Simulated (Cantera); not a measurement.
What does this Cantera script print?

```python
import numpy as np
import cantera as ct

gas = ct.Solution("gri30.yaml")
gas.TPX = 600, 34000, {'C2H6': 1, 'O2': 4.32, 'N2': 16.2}
inlet = ct.Reservoir(gas, clone=True)
gas.equilibrate("HP")  # start burning
reactor = ct.IdealGasConstPressureReactor(gas, energy="on", clone=False)
exhaust = ct.Reservoir(gas, clone=True)
tau = [0.14, 0.061, 0.027, 0.012, 0.0054, 0.0024, 0.0011, 0.00048, 0.00021, 9.5e-05, 4.2e-05, 1.9e-05, 8.4e-06][0]
for a, b in ((inlet, reactor), (reactor, exhaust)):
    ct.MassFlowController(a, b, mdot=lambda t: reactor.mass / tau)
net = ct.ReactorNet([reactor])
show = ['C2H6', 'O2', 'HCO', 'CH2', 'C2H2', 'O']

rows = []
print(f"{'tau/s':>10s}{'T/K':>9s}" + "".join(f"{s:>11s}" for s in show))
for tau in [0.14, 0.061, 0.027, 0.012, 0.0054, 0.0024, 0.0011, 0.00048, 0.00021, 9.5e-05, 4.2e-05, 1.9e-05, 8.4e-06]:
    net.initial_time = 0.0
    net.advance(30 * tau)
    before = gas.X
    net.advance(40 * tau)
    drift = np.max(np.abs(gas.X - before) / (gas.X + 1e-9))
    rows.append([gas.T, *gas[show].X, drift])
    print(f"{tau:10.3e}{gas.T:9.1f}" + "".join(f"{x:11.3e}" for x in gas[show].X))
```

Output:

```
     tau/s      T/K       C2H6         O2        HCO        CH2       C2H2          O
 1.400e-01   2197.6  2.845e-07  3.874e-02  3.811e-08  8.364e-08  4.170e-07  1.515e-03
 6.100e-02   2172.3  6.191e-07  3.993e-02  8.676e-08  1.560e-07  6.911e-07  2.024e-03
 2.700e-02   2133.6  1.297e-06  4.139e-02  1.952e-07  2.689e-07  1.001e-06  2.825e-03
 1.200e-02   2084.4  2.660e-06  4.305e-02  4.380e-07  4.477e-07  1.335e-06  3.898e-03
 5.400e-03   2029.5  5.381e-06  4.477e-02  9.667e-07  7.376e-07  1.728e-06  5.129e-03
 2.400e-03   1971.1  1.119e-05  4.665e-02  2.144e-06  1.251e-06  2.320e-06  6.390e-03
 1.100e-03   1916.1  2.347e-05  4.876e-02  4.604e-06  2.182e-06  3.378e-06  7.354e-03
 4.800e-04   1860.2  5.580e-05  5.205e-02  1.053e-05  4.335e-06  6.076e-06  7.662e-03
 2.100e-04   1796.7  1.607e-04  5.875e-02  2.531e-05  1.041e-05  1.618e-05  6.332e-03
 9.500e-05    600.0  4.647e-02  2.007e-01 -4.602e-31 -8.084e-34 -2.213e-18 -7.390e-30
 4.200e-05    600.0  4.647e-02  2.007e-01 -4.588e-34 -1.039e-35 -2.208e-21  8.431e-30
 1.900e-05    600.0  4.647e-02  2.007e-01 -2.898e-35  4.200e-36 -1.395e-22  4.422e-30
 8.400e-06    600.0  4.647e-02  2.007e-01 -1.830e-36 -6.866e-37 -8.812e-24  1.803e-30
```

Detailed kinetics in Cantera: GRI-Mech 3.0 (53 species, 325 reactions).
